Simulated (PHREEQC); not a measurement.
1.8 g of hydrous ferric oxide (600 m²/g; 0.2 weak and 0.005 strong sites per Fe, Dzombak-Morel constants, diffuse double layer) in 1 kg of water with 0.3 mol/kgw of an inert sodium salt and 4.1e-06 mol H3BO3 and 0.00036 mol CaCl2, at 25 °C; the pH is set by adding NaOH or the inert anion's acid. Oxygen alone is held at its pressure in air (log pO2 = -0.68). No CO2 enters from the air. No solid was allowed to form.

Base run: PHREEQC, ion-association model, wateq4f.dat. Each further column changes one thing. The table gives B sorbed (%).

```json
[
 {"pH": "3", "base": "0.0", "no electrostatic term (-no_edl)": "0.0", "background salt from 0.3 to 0.03 mol/kgw": "0.1", "oxide from 1.8 to 9 g/kgw": "0.1", "0.015 mol/kgw CdCl2 added": "0.0"},
 {"pH": "3.5", "base": "0.0", "no electrostatic term (-no_edl)": "0.0", "background salt from 0.3 to 0.03 mol/kgw": "0.2", "oxide from 1.8 to 9 g/kgw": "0.2", "0.015 mol/kgw CdCl2 added": "0.0"},
 {"pH": "4", "base": "0.1", "no electrostatic term (-no_edl)": "0.0", "background salt from 0.3 to 0.03 mol/kgw": "0.4", "oxide from 1.8 to 9 g/kgw": "0.5", "0.015 mol/kgw CdCl2 added": "0.1"},
 {"pH": "4.5", "base": "0.3", "no electrostatic term (-no_edl)": "0.0", "background salt from 0.3 to 0.03 mol/kgw": "0.7", "oxide from 1.8 to 9 g/kgw": "1.2", "0.015 mol/kgw CdCl2 added": "0.2"},
 {"pH": "5", "base": "0.5", "no electrostatic term (-no_edl)": "0.0", "background salt from 0.3 to 0.03 mol/kgw": "0.9", "oxide from 1.8 to 9 g/kgw": "2.4", "0.015 mol/kgw CdCl2 added": "0.5"},
 {"pH": "5.5", "base": "0.8", "no electrostatic term (-no_edl)": "0.0", "background salt from 0.3 to 0.03 mol/kgw": "1.1", "oxide from 1.8 to 9 g/kgw": "3.7", "0.015 mol/kgw CdCl2 added": "0.7"},
 {"pH": "6", "base": "1.0", "no electrostatic term (-no_edl)": "0.1", "background salt from 0.3 to 0.03 mol/kgw": "1.2", "oxide from 1.8 to 9 g/kgw": "4.8", "0.015 mol/kgw CdCl2 added": "1.0"},
 {"pH": "6.5", "base": "1.2", "no electrostatic term (-no_edl)": "0.3", "background salt from 0.3 to 0.03 mol/kgw": "1.2", "oxide from 1.8 to 9 g/kgw": "5.6", "0.015 mol/kgw CdCl2 added": "1.0"},
 {"pH": "7", "base": "1.3", "no electrostatic term (-no_edl)": "0.6", "background salt from 0.3 to 0.03 mol/kgw": "1.3", "oxide from 1.8 to 9 g/kgw": "___", "0.015 mol/kgw CdCl2 added": "0.7"},
 {"pH": "7.5", "base": "1.3", "no electrostatic term (-no_edl)": "1.1", "background salt from 0.3 to 0.03 mol/kgw": "1.3", "oxide from 1.8 to 9 g/kgw": "___", "0.015 mol/kgw CdCl2 added": "0.3"},
 {"pH": "8", "base": "1.3", "no electrostatic term (-no_edl)": "1.2", "background salt from 0.3 to 0.03 mol/kgw": "1.2", "oxide from 1.8 to 9 g/kgw": "___", "0.015 mol/kgw CdCl2 added": "0.1"},
 {"pH": "8.5", "base": "1.0", "no electrostatic term (-no_edl)": "0.9", "background salt from 0.3 to 0.03 mol/kgw": "1.0", "oxide from 1.8 to 9 g/kgw": "5.0", "0.015 mol/kgw CdCl2 added": "0.0"},
 {"pH": "9", "base": "0.6", "no electrostatic term (-no_edl)": "0.4", "background salt from 0.3 to 0.03 mol/kgw": "0.7", "oxide from 1.8 to 9 g/kgw": "3.3", "0.015 mol/kgw CdCl2 added": "0.0"}
]
```

**Question.** Complete the blanks.

**Answer.** 
- 7, oxide from 1.8 to 9 g/kgw: 6.1
- 7.5, oxide from 1.8 to 9 g/kgw: 6.3
- 8, oxide from 1.8 to 9 g/kgw: 6.0

The oxide is taken as insoluble; below pH 4 it would dissolve. In at least one series the solution becomes supersaturated in solids that the run did not let form, among them Cd(OH)2, CdOHCl.
